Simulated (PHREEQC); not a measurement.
0.016 mol of Quartz (SiO2) reacts with 1 kg of water at 60 °C by the database's rate law, with 1.4 m² per mol, salt factor 1. Oxygen alone is held at its pressure in air (log pO2 = -0.68). The system is closed to CO2. Precipitation was switched off in this run.

The numbers come from PHREEQC with the ion-association model, phreeqc.dat.

Q: Predict SI of Quartz at time (s) = 5.62e7, 1.12e8, 1.69e8, 2.25e8, 4.50e8.

A: 
| time (s) | SI of Quartz |
|---|---|
| 5.62e7 | -2.42 |
| 1.12e8 | -2.12 |
| 1.69e8 | -1.94 |
| 2.25e8 | -1.82 |
| 4.50e8 | -1.52 |

Species that the database lacks are ignored. Away from 25 °C the constants follow the database's enthalpies or fits; those with neither stay at their 25 °C values.
